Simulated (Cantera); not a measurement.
Source: NASA polynomial tables (part measured, part estimated), evaluated in Cantera. Values are per mole of reaction as written; species without (g) are pure solids or liquids, kept so even where they would boil at 1 bar.

C2H5OH(g) + 4 NaOH → 5 H2O(g) + 2 C + 4 Na, with ΔH° = 729.2 kJ and ΔS° = 621.6 J/K at 300 K.

Question: How far is the shortcut ΔG° ≈ ΔH°(300 K) − T·ΔS°(300 K) from the full temperature-dependent value at 850, 1000, 1150, 1300, 1450 K?

Answer: 
```
T (K)  shortcut (kJ)  full (kJ)  difference (kJ)  difference in log10 K             condensed phases
-----  -------------  ---------  ---------------  ---------------------  ---------------------------
850            200.8      226.7            -25.8                   1.59  NaOH(l), C(graphite), Na(l)
1000           107.6      155.2            -47.6                   2.49  NaOH(l), C(graphite), Na(l)
1150            14.3       86.3            -72.0                   3.27  NaOH(l), C(graphite), Na(l)
1300           -78.9       19.5            -98.4                   3.95  NaOH(l), C(graphite), Na(l)
1450          -172.1      -45.7           -126.5                   4.56  NaOH(l), C(graphite), Na(l)
```
The shortcut ignores heat capacities and the phase changes listed.
